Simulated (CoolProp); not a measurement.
A single-stage vapour-compression cycle with the fluid: evaporating at 326.15 K (dew point), condensing at 366.15 K (bubble point), superheat 2 K, subcooling 5 K, compressor efficiency 0.9, no pressure losses. The same conditions are run with several fluids, on thermodynamics alone (safety and materials aside).

Model: reference Helmholtz-energy equation of state of each fluid (R123: Younglove 1994; R1234ze(E): Thol 2016; propyne: Polt 1992; fluoroethane (R161): Wu 2012; toluene: Lemmon 2006; R21: Platzer 1990), in CoolProp. The equations of Platzer and Polt are older, rougher fits.

| fluid | cooling COP | pressure ratio | discharge temperature (K) | refrigerating effect (kJ/kg) | volumetric capacity (kJ/m³) |
|---|---|---|---|---|---|
| R123 | 6.31 | 2.88 | 366.2 | 123 | 1730 |
| R1234ze(E) | 5.05 | 2.45 | 370.4 | 88.5 | 5060 |
| propyne | 5.86 | 2.39 | 380.3 | 321 | 7000 |
| fluoroethane (R161) | 5.05 | 2.27 | 381.6 | 192 | 8500 |
| toluene | 6.73 | 4.29 | 367.4 | 334 | 159 |
| R21 | 6.45 | 2.66 | 382.2 | 175 | 3140 |

The compression ends wet for: R123.
